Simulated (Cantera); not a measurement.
Feed: 1 mol Al, 13 mol NH₃, 1.8 mol CO, held at 973 K and 133 Pa.

Method: chemical equilibrium by Gibbs-energy minimisation in Cantera with the NASA 1993 tables (ideal gas, pure condensed phases). Candidate condensed phases: Al, AlN, Al₂O₃, C, C₆H₆, C₇H₈, C₈H₁₈, H₂O; 148 gas species. Equilibrium is a limit: real reactors are often held back by kinetics, nucleation or transport.

Question: What is the equilibrium state?

Answer: 
| Property | Value |
|---|---|
| x(H₂) | 0.741 |
| x(N₂) | 0.247 |
| x(CO) | 0.0114 |
| x(CH₄) | 9.42e-5 |
| x(H₂O) | 7.01e-6 |
| x(HCN) | 1.42e-6 |
| n(Al₂O₃(s)) | 0.500 mol |
| n(C(graphite)) | 1.50 mol |
| gas amount | 26.30 mol |
| log10 activity of Al(l) (absent) | -13.62 |
